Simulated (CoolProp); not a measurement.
Vapour pressure (MPa) of CF3OCH3 (HFE-143m): the reference equation beside estimates from Tc = 104.8 °C, pc = 3.645 MPa, ω = 0.289. Clausius-Clapeyron is anchored at -8.45 °C with a constant enthalpy of vaporisation of 20.41 kJ/mol.

Computed with CoolProp (reference Helmholtz-energy equation of state, Akasaka 2012).

| T (°C) | reference | Lee-Kesler | Clausius-Clapeyron | van der Waals |
|---|---|---|---|---|
| -8.45 | 0.1880 | 0.1886 | 0.1880 | 0.7329 |
| -3.75 | 0.2242 | 0.2252 | 0.2210 | 0.8012 |
| 0.85 | 0.2645 | 0.2660 | 0.2576 | 0.8720 |
| 5.55 | 0.3112 | 0.3134 | 0.2996 | 0.9483 |
| 10.15 | 0.3628 | 0.3656 | 0.3457 | 1.027 |
| 14.85 | 0.4219 | 0.4254 | 0.3982 | 1.112 |
| 19.45 | 0.4866 | 0.4908 | 0.4553 | 1.199 |
| 24.15 | 0.5602 | 0.5650 | 0.5199 | 1.292 |
| 28.75 | 0.6399 | 0.6454 | 0.5896 | 1.388 |

Absolute difference from the reference over all 9 rows, mean and median: Lee-Kesler 0.7 and 0.8 %, Clausius-Clapeyron 4.4 and 4.7 %, van der Waals 191.4 and 183.1 %.
